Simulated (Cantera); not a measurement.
Charge: 1 mol Fe, 1.7 mol NH3, 0.8 mol CO, at 1648.15 K and 1 atm.

Method: chemical equilibrium by Gibbs-energy minimisation in Cantera with the NASA 1993 tables (ideal gas, pure condensed phases). Candidate condensed phases: C, C6H6, C7H8, C8H18, Fe, Fe(CO)5, FeO, Fe(OH)2, Fe(OH)3, Fe2O3, Fe3O4, H2O; 140 gas species. The numbers say what is thermodynamically allowed, not how fast it happens.

Base state: H2 0.607, N2 0.202, CO 0.190, H2O 0.000322, HCN 0.000226, CH4 0.000118, H 6.90e-5, CO2 3.15e-5 (mole fractions); condensed: Fe(γ).

### Question
What changes in the equilibrium state with this change: temperature from 1648.15 K to 1323 K?

### Answer
```json
[
 {"species": "H2", "before": "0.607", "after": "0.605"},
 {"species": "N2", "before": "0.202", "after": "0.203"},
 {"species": "CO", "before": "0.190", "after": "0.189"},
 {"species": "CH4", "before": "0.000118", "after": "0.00155"},
 {"species": "H2O", "before": "0.000322", "after": "0.00138"},
 {"species": "H", "before": "6.90e-5", "after": "1.22e-6"},
 {"species": "CO2", "before": "3.15e-5", "after": "0.000232"},
 {"species": "HCN", "before": "0.000226", "after": "5.54e-5"},
 {"species": "Fe(γ), mol", "before": "1.000", "after": "1.00"}
]
```
